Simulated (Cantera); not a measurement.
Charge: 1 mol FeS₂, 0.15 mol SO₃, a varied amount of H₂O, equilibrated at 9000 Torr.

Method: chemical equilibrium by Gibbs-energy minimisation in Cantera with the NASA 1993 tables (ideal gas, pure condensed phases). Candidate condensed phases: Fe, FeO, Fe(OH)₂, Fe(OH)₃, FeS, FeSO₄, FeS₂, Fe₂O₃, Fe₂(SO₄)₃, Fe₃O₄, H₂O, H₂SO₄, S; 22 gas species. FeS: taken at fixed stoichiometry. Equilibrium is a limit: real reactors are often held back by kinetics, nucleation or transport.

Question: What condenses at these points (T in K, n(H₂O) in mol): (923, 1.6); (923, 0.63); (848, 4); (1148, 1.6); (848, 1); (1598, 0.25)?

Answer: 
| T (K) | n(H₂O) in mol | condensed phases | Fe condensed (%) |
|---|---|---|---|
| 923 | 1.6 | FeS + FeS₂ | 100.0 |
| 923 | 0.63 | FeS₂ + Fe₃O₄ | 100.0 |
| 848 | 4 | FeS₂ + Fe₃O₄ | 100.0 |
| 1148 | 1.6 | FeS | 100.0 |
| 848 | 1 | FeS₂ + Fe₃O₄ | 100.0 |
| 1598 | 0.25 | FeS | 100.0 |
